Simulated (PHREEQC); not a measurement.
PHREEQC input (ion-association model, phreeqc.dat):

```
SOLUTION 1
  temp 93
  units mol/kgw
  pH 7 charge
  F 0.129
  K 0.053
  S(6) 0.0014
END
```

Output (species under 1e-10 mol/kgw left out):

```
Initial solution 1.

-----------------------------Solution composition------------------------------

	Elements           Molality       Moles

	F                 1.290e-01   1.290e-01
	K                 5.300e-02   5.300e-02
	S(6)              1.400e-03   1.400e-03

----------------------------Description of solution----------------------------

                                       pH  =   3.428      Charge balance
                                       pe  =   4.000
    Specific Conductance (µS/cm,  93°C)  = 15815
                        Density (g/cm³)  =   0.96631
                               Volume (L)  =   1.03977
                        Activity of water  =   0.997
                 Ionic strength (mol/kgw)  =   5.403e-02
                       Mass of water (kg)  =   1.000e+00
                 Total alkalinity (eq/kg)  =  -7.880e-02
                       Temperature (°C)  =  93.00
                  Electrical balance (eq)  =  -9.567e-13
 Percent error, 100*(Cat-|An|)/(Cat+|An|)  =  -0.00
                               Iterations  =   8
                                  Total H  = 1.110912e+02
                                  Total O  = 5.551182e+01

----------------------------Distribution of species----------------------------

                                               Log       Log       Log    mole V
   Species          Molality    Activity  Molality  Activity     Gamma  cm³/mol

   H+              4.488e-04   3.733e-04    -3.348    -3.428    -0.080      0.00
   OH-             1.517e-09   1.185e-09    -8.819    -8.926    -0.107     -4.97
   H2O             5.551e+01   9.971e-01     1.744    -0.001     0.000     18.70
F             1.290e-01
   HF              6.732e-02   6.816e-02    -1.172    -1.166     0.005     14.06
   F-              3.982e-02   3.110e-02    -1.400    -1.507    -0.107     -3.13
   HF2-            1.093e-02   8.651e-03    -1.961    -2.063    -0.102     22.20
K             5.300e-02
   K+              5.264e-02   4.120e-02    -1.279    -1.385    -0.106     10.30
   KSO4-           3.585e-04   2.874e-04    -3.446    -3.541    -0.096     33.82
S(6)          1.400e-03
   SO4-2           9.378e-04   3.779e-04    -3.028    -3.423    -0.395     15.15
   KSO4-           3.585e-04   2.874e-04    -3.446    -3.541    -0.096     33.82
   HSO4-           1.037e-04   8.204e-05    -3.984    -4.086    -0.102     41.33

------------------------------Saturation indices-------------------------------

  Phase               SI** log IAP   log K(366 K,   1 atm)

  H2(g)           -15.13    -18.25   -3.11  H2
  H2O(g)           -0.12     -0.00    0.12  H2O
  O2(g)           -34.91    -38.02   -3.11  O2

**For a gas, SI = log10(fugacity). Fugacity = pressure * phi / 1 atm.
  For ideal gases, phi = 1.
```

No solid was allowed to form. Complexes and solids missing from the database can't appear. Away from 25 °C the constants follow the database's enthalpies or fits; those with neither stay at their 25 °C values. Rows of some solids may be left out of the saturation table. The pe isn't typed and stays at its default of 4, so the indices of metals, sulfur and redox gases mean little. The printed conductance leaves out ions that have no diffusion coefficient in the database. Solids whose constants lack an enthalpy keep their 25 °C log K in the table.
